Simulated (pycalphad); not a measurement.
# Phase fractions of Zr-26.2Si (at.%)

CALPHAD calculation (pycalphad, COST 507 light-alloy database (1999)), 1 atm. These are 1990s assessments: newer ones move some temperatures and phases. Phase fractions are per mole of atoms. Kinetics are ignored, which matters at the lower temperatures.

| T (°C) | LIQUID | SI3ZR5 | SIZR2 | SIZR3 |
|---|---|---|---|---|
| 2127 | 1.000 | - | - | - |
| 2027 | 0.782 | 0.218 | - | - |
| 1927 | 0.521 | - | 0.479 | - |
| 1827 | 0.413 | - | 0.587 | - |
| 1727 | 0.354 | - | 0.646 | - |
| 1627 | - | - | 0.144 | 0.856 |
| 1527 | - | - | 0.144 | 0.856 |
| 1427 | - | - | 0.144 | 0.856 |
| 1327 | - | - | 0.144 | 0.856 |
| 1227 | - | - | 0.144 | 0.856 |
| 1127 | - | - | 0.144 | 0.856 |
| 1027 | - | - | 0.144 | 0.856 |
| 927 | - | - | 0.144 | 0.856 |
| 827 | - | - | 0.144 | 0.856 |
| 727 | - | - | 0.144 | 0.856 |
| 627 | - | - | 0.144 | 0.856 |
| 527 | - | - | 0.144 | 0.856 |
| 427 | - | - | 0.144 | 0.856 |
| 327 | - | - | 0.144 | 0.856 |
| 227 | - | - | 0.144 | 0.856 |

Database names, with the compositions (at.%) that they take in these runs: SI3ZR5: Zr 62 Si 38; SIZR2: Zr 67 Si 33; SIZR3: Zr 75 Si 25.
